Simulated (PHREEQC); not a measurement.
PHREEQC input (ion-association model, phreeqc.dat):

```
SOLUTION 1
  temp 25
  units mol/kgw
  pH 7 charge
  S(6) 0.133
  Mn(2) 0.013
  Na 0.24
END
```

Output:

```
Initial solution 1.

-----------------------------Solution composition------------------------------

	Elements           Molality       Moles

	Mn(2)             1.300e-02   1.300e-02
	Na                2.400e-01   2.400e-01
	S(6)              1.330e-01   1.330e-01

----------------------------Description of solution----------------------------

                                       pH  =   6.881      Charge balance
                                       pe  =   4.000
    Specific Conductance (µS/cm,  25°C)  = 17798
                        Density (g/cm³)  =   1.01394
                               Volume (L)  =   1.00500
                        Activity of water  =   0.994
                 Ionic strength (mol/kgw)  =   3.321e-01
                       Mass of water (kg)  =   1.000e+00
                 Total alkalinity (eq/kg)  =   2.290e-18
                       Temperature (°C)  =  25.00
                  Electrical balance (eq)  =   5.551e-17
 Percent error, 100*(Cat-|An|)/(Cat+|An|)  =   0.00
                               Iterations  =   7
                                  Total H  = 1.110124e+02
                                  Total O  = 5.603822e+01

----------------------------Distribution of species----------------------------

                                               Log       Log       Log    mole V
   Species          Molality    Activity  Molality  Activity     Gamma  cm³/mol

   H+              1.689e-07   1.315e-07    -6.772    -6.881    -0.109      0.00
   OH-             1.150e-07   7.651e-08    -6.939    -7.116    -0.177     -3.23
   H2O             5.551e+01   9.940e-01     1.744    -0.003     0.000     18.07
H(0)          2.268e-25
   H2              1.134e-25   1.224e-25   -24.945   -24.912     0.033     28.61
Mn(2)         1.300e-02
   MnSO4           6.863e-03   7.409e-03    -2.163    -2.130     0.033     22.54
   Mn+2            6.136e-03   1.728e-03    -2.212    -2.763    -0.550    -17.06
   MnOH+           4.753e-07   3.357e-07    -6.323    -6.474    -0.151     (0)
   Mn(OH)3-        1.675e-17   1.183e-17   -16.776   -16.927    -0.151     (0)
Na            2.400e-01
   Na+             2.138e-01   1.554e-01    -0.670    -0.809    -0.139     -0.78
   NaSO4-          2.624e-02   1.878e-02    -1.581    -1.726    -0.145     18.80
   NaOH            1.101e-18   1.189e-18   -17.958   -17.925     0.033     (0)
O(0)          0.000e+00
   O2              0.000e+00   0.000e+00   -42.594   -42.561     0.033     30.40
S(6)          1.330e-01
   SO4-2           9.990e-02   2.412e-02    -1.000    -1.618    -0.617     16.57
   NaSO4-          2.624e-02   1.878e-02    -1.581    -1.726    -0.145     18.80
   MnSO4           6.863e-03   7.409e-03    -2.163    -2.130     0.033     22.54
   HSO4-           4.213e-07   3.083e-07    -6.375    -6.511    -0.136     40.76

------------------------------Saturation indices-------------------------------

  Phase               SI** log IAP   log K(298 K,   1 atm)

  H2(g)           -21.81    -24.91   -3.10  H2
  H2O(g)           -1.51     -0.00    1.50  H2O
  Hausmannite      -6.28     54.75   61.03  Mn3O4
  Manganite        -3.46     21.88   25.34  MnOOH
  O2(g)           -39.67    -42.56   -2.89  O2
  Pyrochroite      -4.21     10.99   15.20  Mn(OH)2
  Pyrolusite       -8.63     32.75   41.38  MnO2:H2O

**For a gas, SI = log10(fugacity). Fugacity = pressure * phi / 1 atm.
  For ideal gases, phi = 1.
```

This is a speciation only: nothing precipitates in the calculation. Complexes and solids missing from the database can't appear. Rows of some solids may be left out of the saturation table. The pe isn't typed and stays at its default of 4, so the indices of metals, sulfur and redox gases mean little.
